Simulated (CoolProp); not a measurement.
Saturated liquid density (kg/m³) of CF3OCH3 (HFE-143m): the reference equation beside estimates from Tc = 104.8 °C, pc = 3645 kPa, ω = 0.289.

Model: reference Helmholtz-energy equation of state, Akasaka 2012, in CoolProp.

```csv
T (°C),reference,van der Waals,Redlich-Kwong
25.95,1089,604.2,856.1
31.45,1070,593.7,…
36.85,1051,583.0,…
42.35,1030,571.7,797.5
47.75,1009,560.0,776.4
53.25,987.0,…,753.9
58.75,963.2,534.2,730.2
64.15,938.2,…,705.5
69.65,910.7,…,678.6
75.15,880.8,489.1,649.8
80.55,848.2,471.6,618.8
86.05,810.6,451.7,583.9
```

What belongs in the gaps?


- 31.45, Redlich-Kwong: 837.3
- 36.85, Redlich-Kwong: 818.0
- 53.25, van der Waals: 547.5
- 64.15, van der Waals: 520.4
- 69.65, van der Waals: 505.4

Absolute difference from the reference over all 12 rows, mean and median: van der Waals 44.5 and 44.5 %, Redlich-Kwong 24.2 and 23.9 %.
